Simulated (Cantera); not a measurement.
Source: NASA polynomial tables (part measured, part estimated), evaluated in Cantera. Values are per mole of reaction as written; species without (g) are pure solids or liquids, kept so even where they would boil at 1 bar.

6 HBO2(g) ⇌ O3(g) + 3 B2O3(g) + 6 H(g), with ΔH° = 2305.9 kJ and ΔS° = 341.0 J/K at 300 K.

How far is the shortcut ΔG° ≈ ΔH°(300 K) − T·ΔS°(300 K) from the full temperature-dependent value at 423, 573, 723, 873, 1023, 1173, 1323, 1473 K?


```tsv
T (K)	shortcut (kJ)	full (kJ)	difference (kJ)	difference in log10 K
423	2161.7	2159.2	2.5	-0.30
573	2110.5	2100.0	10.5	-0.96
723	2059.4	2037.0	22.4	-1.62
873	2008.2	1971.3	37.0	-2.21
1023	1957.1	1903.6	53.5	-2.73
1173	1905.9	1834.5	71.5	-3.18
1323	1854.8	1764.1	90.7	-3.58
1473	1803.6	1692.9	110.8	-3.93
```
The shortcut ignores the heat-capacity change of the reaction.
